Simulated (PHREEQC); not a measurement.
PHREEQC input (ion-association model, wateq4f.dat):

```
SOLUTION 1
  temp 30
  units mol/kgw
  pH 7 charge
  F 0.011
  Na 0.011
END
```

Output (species under 1e-10 mol/kgw left out):

```
Initial solution 1.

-----------------------------Solution composition------------------------------

	Elements           Molality       Moles

	F                 1.100e-02   1.100e-02
	Na                1.100e-02   1.100e-02

----------------------------Description of solution----------------------------

                                       pH  =   7.522      Charge balance
                                       pe  =   4.000
                        Activity of water  =   1.000
                 Ionic strength (mol/kgw)  =   1.094e-02
                       Mass of water (kg)  =   1.000e+00
                 Total alkalinity (eq/kg)  =  -1.304e-18
                       Temperature (°C)  =  30.00
                  Electrical balance (eq)  =  -1.959e-17
 Percent error, 100*(Cat-|An|)/(Cat+|An|)  =  -0.00
                               Iterations  =   4
                                  Total H  = 1.110124e+02
                                  Total O  = 5.550622e+01

----------------------------Distribution of species----------------------------

                                               Log       Log       Log    mole V
   Species          Molality    Activity  Molality  Activity     Gamma  cm³/mol

   OH-             5.371e-07   4.808e-07    -6.270    -6.318    -0.048     (0)
   H+              3.307e-08   3.008e-08    -7.481    -7.522    -0.041      0.00
   H2O             5.551e+01   9.996e-01     1.744    -0.000     0.000     18.09
F             1.100e-02
   F-              1.094e-02   9.798e-03    -1.961    -2.009    -0.048     (0)
   NaF             5.531e-05   5.545e-05    -4.257    -4.256     0.001     (0)
   HF              4.829e-07   4.842e-07    -6.316    -6.315     0.001     (0)
   HF2-            2.107e-08   1.886e-08    -7.676    -7.724    -0.048     (0)
Na            1.100e-02
   Na+             1.094e-02   9.834e-03    -1.961    -2.007    -0.046     (0)
   NaF             5.531e-05   5.545e-05    -4.257    -4.256     0.001     (0)

------------------------------Saturation indices-------------------------------

  Phase               SI** log IAP   log K(303 K,   1 atm)

  H2(g)           -23.04    -26.21   -3.17  H2
  H2O(g)           -1.38     -0.00    1.38  H2O
  O2(g)           -35.44    -38.36   -2.93  O2

**For a gas, SI = log10(fugacity). Fugacity = pressure * phi / 1 atm.
  For ideal gases, phi = 1.
```

This is a speciation only: nothing precipitates in the calculation. Rows of some solids may be left out of the saturation table. The pe isn't typed and stays at its default of 4, so the indices of metals, sulfur and redox gases mean little.
